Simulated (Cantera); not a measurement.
Predominance diagram of Cr at 552 °C against the partial pressures of O2 and N2 (log10, bar). Cantera with NASA thermochemical tables; ideal gases at 1 bar, condensed phases pure. Candidates: Cr(s), CrN(s), Cr2N(s), Cr2O3(s). Only these pure phases compete in this equilibrium. 

Which phase is stable at these pairs, and which metal-bearing vapour leads over it? (-31.9, -20); (-7.4, -5); (-9.8, -17); (-36.8, -2); (-2.5, -26); (-19.6, -5); (-39.3, 1)


| log p(O2) | log p(N2) | phase | chief vapour | log p (bar) |
|---|---|---|---|---|
| -31.9 | -20 | Cr2O3(s) | Cr | -22.4 |
| -7.4 | -5 | Cr2O3(s) | CrO3 | -19.5 |
| -9.8 | -17 | Cr2O3(s) | CrO3 | -21.3 |
| -36.8 | -2 | CrN(s) | Cr | -19.7 |
| -2.5 | -26 | Cr2O3(s) | CrO3 | -15.8 |
| -19.6 | -5 | Cr2O3(s) | CrO2 | -27.1 |
| -39.3 | 1 | CrN(s) | Cr | -21.2 |
